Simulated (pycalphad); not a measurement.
# Freezing of Al-Si alloys with rising Si

CALPHAD calculation (pycalphad, COST 507 light-alloy database (1999)), 1 atm. The database dates from 1999; later assessments differ in places, in temperatures and in the compounds included. Amounts are mole fractions of atoms.

Scheil-Gulliver runs (no diffusion in the solid, steps of 4 K) beside full equilibrium.

```csv
alloy,liquidus (K),"Scheil, half solid (K)","Scheil, 80 % solid (K)","Scheil, invariant end (K)",liquid left at that end,equilibrium solidus (K)
Al-26.4Si (at.%),1058,at the invariant end,at the invariant end,850,0.84,850
Al-39.6Si (at.%),1222,at the invariant end,at the invariant end,850,0.69,850
Al-52.8Si (at.%),1364,at the invariant end,at the invariant end,850,0.54,850
Al-79.2Si (at.%),1577,1417,at the invariant end,850,0.24,850
```
